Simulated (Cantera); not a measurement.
What does this Cantera script print?

```python
import numpy as np
import cantera as ct

gas_names = """
    H HNO HNO2 HNO3 HO2 H2 H2O H2O2 N NH NH2 NH3 NH2OH NO NO2 NO3 N2 N2H2 N2H4 N2O O OH O2 O3 Si SiH
    SiH2 SiH3 SiH4 SiN SiO SiO2 Si2 Si2N Si3
""".split()
cond_names = """
    H2O(s) H2O(L) Si(cr) Si(L) SiO2(Lqz) SiO2(hqz) SiO2(L) Si2N2O(s) Si3N4(a)
""".split()


# ... load() reads the species with a 1 bar reference pressure and builds the phases ...
atoms = {
    'Si3N4': {'Si': 3, 'N': 4},
    'H2O': {'H': 2, 'O': 1},
    'N2': {'N': 2},
}
top_T = {'Si2N2O(s)': 2100, 'Si3N4(a)': 2400}  # K; cautious upper limits of use, not melting points


# ... equilibrate(T, P, feed) seeds the gas with the atoms and calls Mixture.equilibrate('TP', solver="vcs", rtol=1e-11, max_steps=5000) ...
results = []
P = 1333.22  # Pa
for T in [1325, 1425, 1525, 1625, 1725, 1825, 1925, 2025, 2125]:
    for m in [110, 180, 250, 320, 390, 460, 540, 610, 680, 750, 820, 890, 960]:
        feed = {'Si3N4': 1, 'H2O': 3.1, 'N2': m}  # mol
        mix = equilibrate(T, P, feed)
        results.append((T, P, feed, dict(zip(mix.species_names, mix.species_moles))))

for T, P, feed, n in results:
    print(f"{T:7g} {feed['N2']:10.4g}  " + (" + ".join(c for c in cond_names if n.get(c, 0) > 1e-12) or "gas only"))
```

It prints:

```
   1325        110  SiO2(hqz) + Si2N2O(s)
   1325        180  SiO2(hqz) + Si2N2O(s)
   1325        250  SiO2(hqz) + Si2N2O(s)
   1325        320  SiO2(hqz) + Si2N2O(s)
   1325        390  SiO2(hqz) + Si2N2O(s)
   1325        460  SiO2(hqz) + Si2N2O(s)
   1325        540  SiO2(hqz) + Si2N2O(s)
   1325        610  SiO2(hqz) + Si2N2O(s)
   1325        680  SiO2(hqz) + Si2N2O(s)
   1325        750  SiO2(hqz) + Si2N2O(s)
   1325        820  SiO2(hqz) + Si2N2O(s)
   1325        890  SiO2(hqz) + Si2N2O(s)
   1325        960  SiO2(hqz) + Si2N2O(s)
   1425        110  SiO2(hqz) + Si2N2O(s)
   1425        180  SiO2(hqz) + Si2N2O(s)
   1425        250  SiO2(hqz) + Si2N2O(s)
   1425        320  SiO2(hqz) + Si2N2O(s)
   1425        390  SiO2(hqz) + Si2N2O(s)
   1425        460  SiO2(hqz) + Si2N2O(s)
   1425        540  SiO2(hqz) + Si2N2O(s)
   1425        610  SiO2(hqz) + Si2N2O(s)
   1425        680  SiO2(hqz) + Si2N2O(s)
   1425        750  SiO2(hqz) + Si2N2O(s)
   1425        820  SiO2(hqz) + Si2N2O(s)
   1425        890  SiO2(hqz) + Si2N2O(s)
   1425        960  SiO2(hqz) + Si2N2O(s)
   1525        110  SiO2(hqz) + Si2N2O(s)
   1525        180  SiO2(hqz) + Si2N2O(s)
   1525        250  SiO2(hqz) + Si2N2O(s)
   1525        320  SiO2(hqz) + Si2N2O(s)
   1525        390  SiO2(hqz) + Si2N2O(s)
   1525        460  SiO2(hqz) + Si2N2O(s)
   1525        540  SiO2(hqz) + Si2N2O(s)
   1525        610  SiO2(hqz) + Si2N2O(s)
   1525        680  SiO2(hqz) + Si2N2O(s)
   1525        750  SiO2(hqz) + Si2N2O(s)
   1525        820  SiO2(hqz) + Si2N2O(s)
   1525        890  SiO2(hqz) + Si2N2O(s)
   1525        960  SiO2(hqz) + Si2N2O(s)
   1625        110  SiO2(hqz) + Si2N2O(s)
   1625        180  SiO2(hqz)
   1625        250  SiO2(hqz)
   1625        320  SiO2(hqz)
   1625        390  SiO2(hqz)
   1625        460  SiO2(hqz)
   1625        540  SiO2(hqz)
   1625        610  SiO2(hqz)
   1625        680  SiO2(hqz)
   1625        750  SiO2(hqz)
   1625        820  SiO2(hqz)
   1625        890  SiO2(hqz)
   1625        960  SiO2(hqz)
   1725        110  SiO2(L)
   1725        180  SiO2(L)
   1725        250  SiO2(L)
   1725        320  SiO2(L)
   1725        390  SiO2(L)
   1725        460  SiO2(L)
   1725        540  SiO2(L)
   1725        610  SiO2(L)
   1725        680  SiO2(L)
   1725        750  SiO2(L)
   1725        820  SiO2(L)
   1725        890  SiO2(L)
   1725        960  SiO2(L)
   1825        110  SiO2(L)
   1825        180  SiO2(L)
   1825        250  SiO2(L)
   1825        320  SiO2(L)
   1825        390  gas only
   1825        460  gas only
   1825        540  gas only
   1825        610  gas only
   1825        680  gas only
   1825        750  gas only
   1825        820  gas only
   1825        890  gas only
   1825        960  gas only
   1925        110  gas only
   1925        180  gas only
   1925        250  gas only
   1925        320  gas only
   1925        390  gas only
   1925        460  gas only
   1925        540  gas only
   1925        610  gas only
   1925        680  gas only
   1925        750  gas only
   1925        820  gas only
   1925        890  gas only
   1925        960  gas only
   2025        110  gas only
   2025        180  gas only
   2025        250  gas only
   2025        320  gas only
   2025        390  gas only
   2025        460  gas only
   2025        540  gas only
   2025        610  gas only
   2025        680  gas only
   2025        750  gas only
   2025        820  gas only
   2025        890  gas only
   2025        960  gas only
   2125        110  gas only
   2125        180  gas only
   2125        250  gas only
   2125        320  gas only
   2125        390  gas only
   2125        460  gas only
   2125        540  gas only
   2125        610  gas only
   2125        680  gas only
   2125        750  gas only
   2125        820  gas only
   2125        890  gas only
   2125        960  gas only
```

These are equilibrium values from Cantera (NASA tables, ideal gas, pure condensed phases), not measurements of a reactor. Mutual solubility and eutectic melting of coexisting phases are not modelled. The tables hold silica as quartz up to 1696 K and as liquid above; real silica turns to tridymite and cristobalite and melts near 1996 K.
